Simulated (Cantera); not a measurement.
A perfectly stirred reactor is fed with C2H4 : O2 : N2 = 0.014 : 0.0027 : 1 (molar parts), equivalence ratio 16, at 3450 Torr; it is held at 1175 K, and followed from long to short residence time.

Cantera simulation using GRI-Mech 3.0 (53 species, 325 reactions); the numbers are that mechanism's predictions, not measurements. GRI-Mech 3.0 was tuned for natural gas; its chemistry of ethylene as a main component is partial and can be far from experiment. GRI-Mech 3.0 stops at C3 and has no aromatics, soot or wall deposition, so with more carbon than oxygen in the feed, carbon stays in small species such as C2H2 where larger ones or solid carbon would form.

What does this change do: pressure from 3450 Torr to 495 Torr?


| quantity | before | after |
|---|---|---|
| x(C2H4) at τ = 2.10 s | 0.00489 | 0.00304 |
| x(O2) at τ = 2.10 s | 3.43e-5 | 0.000109 |
| x(CH4) at τ = 2.10 s | 0.00241 | 0.00160 |
| x(NO) at τ = 2.10 s | 1.97e-11 | 1.94e-10 |
| x(N2O) at τ = 2.10 s | 1.01e-9 | 2.55e-10 |
| x(C2H4) at τ = 59.0 ms | 0.00824 | 0.00830 |
| x(O2) at τ = 59.0 ms | 0.000222 | 0.000529 |
| x(CH4) at τ = 59.0 ms | 0.00137 | 0.000820 |
| x(NO) at τ = 59.0 ms | 1.37e-10 | 1.23e-9 |
| x(N2O) at τ = 59.0 ms | 2.02e-9 | 3.26e-10 |

What does this change do: pressure from 3450 Torr to 12800 Torr?


```json
[
 {"quantity": "x(C2H4) at τ = 2.10 s", "before": "0.00489", "after": "0.00634"},
 {"quantity": "x(O2) at τ = 2.10 s", "before": "3.43e-5", "after": "1.54e-5"},
 {"quantity": "x(CH4) at τ = 2.10 s", "before": "0.00241", "after": "0.00289"},
 {"quantity": "x(NO) at τ = 2.10 s", "before": "1.97e-11", "after": "5.42e-12"},
 {"quantity": "x(N2O) at τ = 2.10 s", "before": "1.01e-9", "after": "1.65e-9"},
 {"quantity": "x(C2H4) at τ = 59.0 ms", "before": "0.00824", "after": "0.00845"},
 {"quantity": "x(O2) at τ = 59.0 ms", "before": "0.000222", "after": "0.000108"},
 {"quantity": "x(CH4) at τ = 59.0 ms", "before": "0.00137", "after": "0.00173"},
 {"quantity": "x(NO) at τ = 59.0 ms", "before": "1.37e-10", "after": "2.49e-11"},
 {"quantity": "x(N2O) at τ = 59.0 ms", "before": "2.02e-9", "after": "5.15e-9"}
]
```
The pressure lies above the range GRI-Mech 3.0 was tuned for (to about 10 atm).
